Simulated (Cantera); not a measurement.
Standard-state values (1 bar) from the NASA 1993 polynomials, evaluated with Cantera. Values are per mole of reaction as written; species without (g) are pure solids or liquids, kept so even where they would boil at 1 bar. VN, VO: taken at fixed stoichiometry.

5 O2(g) + 4 VN = 4 N(g) + 2 V2O5, with ΔH° = -341.8 kJ and ΔS° = -300.2 J/K at 300 K.

How far is the shortcut ΔG° ≈ ΔH°(300 K) − T·ΔS°(300 K) from the full temperature-dependent value at 748, 948, 1148, 1348, 1548, 1748 K?


```csv
T (K),shortcut (kJ),full (kJ),difference (kJ),difference in log10 K,condensed phases
748,-117.3,-131.3,14.0,-0.98,"VN(s), V2O5(s)"
948,-57.2,-84.8,27.6,-1.52,"VN(s), V2O5(l)"
1148,2.8,-67.9,70.8,-3.22,"VN(s), V2O5(l)"
1348,62.9,-53.4,116.3,-4.51,"VN(s), V2O5(l)"
1548,122.9,-40.6,163.5,-5.52,"VN(s), V2O5(l)"
1748,183.0,-28.8,211.8,-6.33,"VN(s), V2O5(l)"
```
The shortcut ignores heat capacities and the phase changes listed.
